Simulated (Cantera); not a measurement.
Cantera run:

```python
import numpy as np
import cantera as ct

gas_names = """
    N2 O3
""".split()
cond_names = """
    Si2N2O(s) Si(cr) Si(L)
""".split()


# ... load() reads the species with a 1 bar reference pressure and builds the phases ...
species = {s.name: s for s in load("nasa_gas.yaml", gas_names) + load("nasa_condensed.yaml", cond_names)}
# Each term lists the table entries of one substance; the one whose range holds T is used.
reactions = {
    '3 Si2N2O = 6 Si + 3 N2(g) + O3(g)':
        [(-3, ['Si2N2O(s)']), (6, ['Si(cr)', 'Si(L)']), (3, ['N2']), (1, ['O3'])],
}


def pick(names, T):
    return next(species[n] for n in names if species[n].thermo.min_temp <= T <= species[n].thermo.max_temp)


results = []
for label, terms in reactions.items():
    print(label)
    print("     T/K   dH/kJ  dS/(J/K)   dG/kJ   log10 K")
    for T in [425, 575, 725, 875, 1025, 1175, 1325, 1475, 1625, 1775, 1925]:
        used = [(nu, pick(names, T)) for nu, names in terms]
        dH = sum(nu * s.thermo.h(T) for nu, s in used) / 1e6
        dS = sum(nu * s.thermo.s(T) for nu, s in used) / 1e3
        dG = dH - T * dS / 1e3
        logK = -dG * 1e6 / (ct.gas_constant * T * np.log(10))
        results.append((label, T, dH, dS, dG, logK, [s.name for _, s in used]))
        print(f"{T:8g} {dH:8.1f} {dS:8.1f} {dG:8.1f} {logK:8.2f}")
```

Result:

```
3 Si2N2O = 6 Si + 3 N2(g) + O3(g)
     T/K   dH/kJ  dS/(J/K)   dG/kJ   log10 K
     425   2986.4    795.2   2648.5  -325.50
     575   2983.0    788.6   2529.6  -229.79
     725   2977.0    779.3   2412.0  -173.78
     875   2971.0    771.8   2295.7  -137.04
    1025   2965.0    765.5   2180.4  -111.11
    1175   2958.3    759.3   2066.1   -91.85
    1325   2951.3    753.7   1952.6   -76.97
    1475   2944.1    748.6   1839.9   -65.16
    1625   2936.9    743.9   1728.0   -55.54
    1775   3230.0    917.4   1601.6   -47.13
    1925   3220.8    912.4   1464.4   -39.74
```

Cantera with NASA thermochemical tables; ideal gases at 1 bar, condensed phases pure. Condensed species are held in their standard states even where they would react or evaporate.
